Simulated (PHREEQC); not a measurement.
Consider water at 20 °C with 0.029 mol/kgw NH4HF2, 0.041 mol/kgw H2SiF6, 0.093 mol/kgw H3PO4 and 0.00036 mol/kgw H2SO4. Closed to the air; pH follows from the charge balance.

Computed with PHREEQC (ion-association model, phreeqc.dat).

Question: Give the saturation index SI = log(IAP/K) of Chalcedony (SiO2), SiO2(a) (SiO2), before anything precipitates. Which could form?

Answer: Chalcedony -4.91; SiO2(a) -5.77. All of them are undersaturated. (pH 1.25.)

SiF6-2 is the database's only silicon fluoride.

A positive SI says that a solid can form, not how fast.
